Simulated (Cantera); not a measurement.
A closed system holds: 1 mol C₂H₂, 0.0074 mol O₂, 0.5 mol N₂, at 350 °C and 1.33 mbar.

Method: chemical equilibrium by Gibbs-energy minimisation in Cantera with the NASA 1993 tables (ideal gas, pure condensed phases). Candidate condensed phases: C, C₆H₆, C₇H₈, C₈H₁₈, H₂O; 136 gas species. Rates play no part.

Base state: H₂ 0.622, N₂ 0.342, CH₄ 0.0263, H₂O 0.00810, CO 0.00130, CO₂ 0.000358, NH₃ 1.09e-5 (mole fractions); condensed: C(graphite).

**Question.** What changes in the equilibrium state with this change: pressure from 1.33 mbar to 17.0 Pa?

**Answer.** 
| species | before | after |
|---|---|---|
| H₂ | 0.622 | 0.654 |
| N₂ | 0.342 | 0.333 |
| CO | 0.00130 | 0.00471 |
| CH₄ | 0.0263 | 0.00371 |
| NH₃ | 1.09e-5 | 1.47e-6 |
| H₂O | 0.00810 | 0.00394 |
| CO₂ | 0.000358 | 0.000602 |
| C(graphite), mol | 1.96 | 1.99 |

**Question.** What changes in the equilibrium state with this change: temperature from 350 °C to 2000 °C?

**Answer.** 
```
species            before    after
----------------  -------  -------
H₂                  0.622    0.513
N₂                  0.342    0.295
H                   <1e-9    0.165
HCN                 <1e-9   0.0147
CH₄                0.0263  7.93e-8
H₂O               0.00810    <1e-9
C₂H₂ (acetylene)    <1e-9  0.00194
HNC                 <1e-9  0.00129
C(graphite), mol     1.96     1.95
```
